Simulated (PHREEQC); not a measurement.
Synthetic water in mg/L, 20 °C, pH 3.5, pe 11.9: Na 129; K 2.95; Ca 1010; Mg 19.2; Cl 154; S(6) as SO4 2470; Fe(3) 11; N(5) as NO3 7.31; Ba 1.08.

Valence states are taken as typed.

Computed with PHREEQC (ion-association model, wateq4f.dat).

Each row changes one thing in this solution. Precipitation was switched off in this run.

```json
[
 {"case": "as made", "ionic strength (mol/kgw)": "0.0715", "Mg+2 (mol/kgw)": "0.000494", "MgSO4 (mol/kgw)": "0.000299", "HSO4- (mol/kgw)": "0.000232", "FeSO4+ (mol/kgw)": "0.000107", "FeOH+2 (mol/kgw)": "4.70e-5", "SI of Gypsum (CaSO4:2H2O)": "+0.26"},
 {"case": "N(5) from 7.31 to 3.65 mg/L", "ionic strength (mol/kgw)": "(withheld)", "Mg+2 (mol/kgw)": "0.000494", "MgSO4 (mol/kgw)": "0.000299", "HSO4- (mol/kgw)": "0.000232", "FeSO4+ (mol/kgw)": "0.000107", "FeOH+2 (mol/kgw)": "4.70e-5", "SI of Gypsum (CaSO4:2H2O)": "+0.26"},
 {"case": "Mg from 19.2 to 9.6 mg/L", "ionic strength (mol/kgw)": "(withheld)", "Mg+2 (mol/kgw)": "0.000246", "MgSO4 (mol/kgw)": "0.000150", "HSO4- (mol/kgw)": "0.000233", "FeSO4+ (mol/kgw)": "0.000107", "FeOH+2 (mol/kgw)": "4.67e-5", "SI of Gypsum (CaSO4:2H2O)": "+0.26"},
 {"case": "temperature from 20 to 35 °C at the same typed pH", "ionic strength (mol/kgw)": "0.0693", "Mg+2 (mol/kgw)": "0.000432", "MgSO4 (mol/kgw)": "0.000360", "HSO4- (mol/kgw)": "0.000309", "FeSO4+ (mol/kgw)": "(withheld)", "FeOH+2 (mol/kgw)": "6.02e-5", "SI of Gypsum (CaSO4:2H2O)": "+0.23"}
]
```

Problem. What belongs in the gaps?

Solution. 
- N(5) from 7.31 to 3.65 mg/L, ionic strength (mol/kgw): 0.0714
- Mg from 19.2 to 9.6 mg/L, ionic strength (mol/kgw): 0.0711
- temperature from 20 to 35 °C at the same typed pH, FeSO4+ (mol/kgw): 7.51e-5

Some of these states are supersaturated (in Barite, Jarosite-K, for instance).
